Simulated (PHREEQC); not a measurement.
PHREEQC input (ion-association model, phreeqc.dat):

```
SOLUTION 1
  temp 20
  units mmol/kgw
  pH 7 charge
  S(6) 1.736
  Fe(2) 1.7
  Cl 0.551
  Cu(2) 0.23
  Na 0.072
END
```

Output (species under 1e-10 mol/kgw left out):

```
Initial solution 1.

-----------------------------Solution composition------------------------------

	Elements           Molality       Moles

	Cl                5.510e-04   5.510e-04
	Cu(2)             2.300e-04   2.300e-04
	Fe(2)             1.700e-03   1.700e-03
	Na                7.200e-05   7.200e-05
	S(6)              1.736e-03   1.736e-03

----------------------------Description of solution----------------------------

                                       pH  =   4.114      Charge balance
                                       pe  =   4.000
    Specific Conductance (µS/cm,  20°C)  = 400
                        Density (g/cm³)  =   0.99850
                               Volume (L)  =   1.00180
                        Activity of water  =   1.000
                 Ionic strength (mol/kgw)  =   6.794e-03
                       Mass of water (kg)  =   1.000e+00
                 Total alkalinity (eq/kg)  =  -9.100e-05
                       Temperature (°C)  =  20.00
                  Electrical balance (eq)  =   1.965e-12
 Percent error, 100*(Cat-|An|)/(Cat+|An|)  =   0.00
                               Iterations  =   7
                                  Total H  = 1.110125e+02
                                  Total O  = 5.551316e+01

----------------------------Distribution of species----------------------------

                                               Log       Log       Log    mole V
   Species          Molality    Activity  Molality  Activity     Gamma  cm³/mol

   H+              8.305e-05   7.688e-05    -4.081    -4.114    -0.034      0.00
   H2O             5.551e+01   9.999e-01     1.744    -0.000     0.000     18.05
Cl            5.510e-04
   Cl-             5.500e-04   5.041e-04    -3.260    -3.297    -0.038     17.95
   FeCl+           8.233e-07   7.553e-07    -6.084    -6.122    -0.037     (0)
   CuCl+           1.654e-07   1.516e-07    -6.782    -6.819    -0.038      2.07
Cu(2)         2.300e-04
   Cu+2            1.995e-04   1.434e-04    -3.700    -3.844    -0.143    -26.42
   CuSO4           3.033e-05   3.038e-05    -4.518    -4.517     0.001     12.42
   CuCl+           1.654e-07   1.516e-07    -6.782    -6.819    -0.038      2.07
   CuOH+           2.033e-08   1.865e-08    -7.692    -7.729    -0.038     (0)
   Cu(OH)2         5.059e-10   5.067e-10    -9.296    -9.295     0.001     (0)
   Cu2(OH)2+2      1.297e-10   9.182e-11    -9.887   -10.037    -0.150     (0)
Fe(2)         1.700e-03
   Fe+2            1.510e-03   1.085e-03    -2.821    -2.964    -0.143    -22.31
   FeSO4           1.888e-04   1.891e-04    -3.724    -3.723     0.001     24.60
   FeCl+           8.233e-07   7.553e-07    -6.084    -6.122    -0.037     (0)
   FeHSO4+         1.027e-07   9.422e-08    -6.988    -7.026    -0.037     (0)
   FeOH+           3.322e-09   3.053e-09    -8.479    -8.515    -0.037     (0)
Na            7.200e-05
   Na+             7.163e-05   6.578e-05    -4.145    -4.182    -0.037     -1.69
   NaSO4-          3.731e-07   3.431e-07    -6.428    -6.465    -0.036     14.30
S(6)          1.736e-03
   SO4-2           1.509e-03   1.075e-03    -2.821    -2.969    -0.147     13.98
   FeSO4           1.888e-04   1.891e-04    -3.724    -3.723     0.001     24.60
   CuSO4           3.033e-05   3.038e-05    -4.518    -4.517     0.001     12.42
   HSO4-           7.871e-06   7.221e-06    -5.104    -5.141    -0.037     39.95
   NaSO4-          3.731e-07   3.431e-07    -6.428    -6.465    -0.036     14.30
   FeHSO4+         1.027e-07   9.422e-08    -6.988    -7.026    -0.037     (0)

------------------------------Saturation indices-------------------------------

  Phase               SI** log IAP   log K(293 K,   1 atm)

  H2(g)           -16.27    -19.36   -3.09  H2
  H2O(g)           -1.63     -0.00    1.63  H2O
  Halite           -9.05     -7.48    1.57  NaCl
  Melanterite      -3.66     -5.93   -2.27  FeSO4:7H2O
  O2(g)           -52.45    -55.31   -2.85  O2

**For a gas, SI = log10(fugacity). Fugacity = pressure * phi / 1 atm.
  For ideal gases, phi = 1.
```

This is a speciation only: nothing precipitates in the calculation. Rows of some solids may be left out of the saturation table. The pe isn't typed and stays at its default of 4, so the indices of metals, sulfur and redox gases mean little.
